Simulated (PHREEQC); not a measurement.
Part of a PHREEQC output (ion-association model, phreeqc.dat) (species under 1e-09 mol/kgw left out):

```
Initial solution 1.

-----------------------------Solution composition------------------------------

	Elements           Molality       Moles

	C(4)              1.320e-03   1.320e-03  Equilibrium with CO2(g)
	Cl                2.300e-04   2.300e-04
	N(5)              5.400e-02   5.400e-02
	Na                2.300e-04   2.300e-04
	Pb                2.700e-02   2.700e-02

----------------------------Description of solution----------------------------

                                       pH  =   4.153      Charge balance
                                       pe  =   4.000
    Specific Conductance (µS/cm,  80°C)  = 12741
                        Density (g/cm³)  =   0.97932
                               Volume (L)  =   1.03032
                        Activity of water  =   0.999
                 Ionic strength (mol/kgw)  =   6.990e-02
                       Mass of water (kg)  =   1.000e+00
                 Total alkalinity (eq/kg)  =  -1.388e-17
                       Total CO2 (mol/kg)  =   1.320e-03
                       Temperature (°C)  =  80.00
                  Electrical balance (eq)  =   8.897e-17
 Percent error, 100*(Cat-|An|)/(Cat+|An|)  =   0.00
                               Iterations  =  12
                                  Total H  = 1.110126e+02
                                  Total O  = 5.567094e+01

----------------------------Distribution of species----------------------------

                                               Log       Log       Log    mole V
   Species          Molality    Activity  Molality  Activity     Gamma  cm³/mol

   H+              8.534e-05   7.038e-05    -4.069    -4.153    -0.084      0.00
   OH-             4.767e-09   3.658e-09    -8.322    -8.437    -0.115     -4.21
   H2O             5.551e+01   9.987e-01     1.744    -0.001     0.000     18.54
C(4)          1.320e-03
   CO2             1.242e-03   1.262e-03    -2.906    -2.899     0.007     37.40
   PbHCO3+         6.617e-05   5.167e-05    -4.179    -4.287    -0.107     (0)
   HCO3-           1.039e-05   8.222e-06    -4.983    -5.085    -0.102     25.99
   PbCO3           1.184e-06   1.203e-06    -5.927    -5.920     0.007     (0)
   (CO2)2          1.088e-07   1.106e-07    -6.963    -6.956     0.007     74.80
Cl            2.300e-04
   Cl-             1.159e-04   8.941e-05    -3.936    -4.049    -0.113     17.71
   PbCl+           1.141e-04   8.906e-05    -3.943    -4.050    -0.107      9.21
   PbCl2           5.216e-09   5.301e-09    -8.283    -8.276     0.007     37.49
N(5)          5.400e-02
   NO3-            4.848e-02   3.685e-02    -1.314    -1.434    -0.119     32.44
   PbNO3+          5.523e-03   4.312e-03    -2.258    -2.365    -0.107     (0)
Na            2.300e-04
   Na+             2.300e-04   1.806e-04    -3.638    -3.743    -0.105      0.40
Pb            2.700e-02
   Pb+2            2.129e-02   7.912e-03    -1.672    -2.102    -0.430    -15.80
   PbNO3+          5.523e-03   4.312e-03    -2.258    -2.365    -0.107     (0)
   PbCl+           1.141e-04   8.906e-05    -3.943    -4.050    -0.107      9.21
   PbHCO3+         6.617e-05   5.167e-05    -4.179    -4.287    -0.107     (0)
   Pb2OH+3         3.594e-06   3.877e-07    -5.444    -6.412    -0.967     (0)
   PbOH+           2.803e-06   2.189e-06    -5.552    -5.660    -0.107     (0)
   PbCO3           1.184e-06   1.203e-06    -5.927    -5.920     0.007     (0)
   PbCl2           5.216e-09   5.301e-09    -8.283    -8.276     0.007     37.49

------------------------------Saturation indices-------------------------------

  Phase               SI** log IAP   log K(353 K,   1 atm)

  Cerussite        -0.58    -13.16  -12.58  PbCO3
  CO2(g)           -1.00     -2.90   -1.90  CO2	 Pressure   0.1 atm, phi 1.000
  H2(g)           -16.53    -19.66   -3.13  H2
  H2O(g)           -0.33     -0.00    0.33  H2O
  Halite           -9.40     -7.79    1.61  NaCl
  O2(g)           -34.98    -38.08   -3.11  O2
  Pb(OH)2          -0.35      6.20    6.55  Pb(OH)2

**For a gas, SI = log10(fugacity). Fugacity = pressure * phi / 1 atm.
  For ideal gases, phi = 1.
```

What share of the Cl does its main species hold, and what mean charge does dissolved Cl carry?

Cl- holds 50 % of the Cl; over all its species the charge per Cl is -0.01.

No solid was allowed to form. Species that the database lacks are ignored. Away from 25 °C the constants follow the database's enthalpies or fits; those with neither stay at their 25 °C values. Rows of some solids may be left out of the saturation table. The pe isn't typed and stays at its default of 4, so the indices of metals, sulfur and redox gases mean little. The printed conductance leaves out ions that have no diffusion coefficient in the database. Solids whose constants lack an enthalpy keep their 25 °C log K in the table.
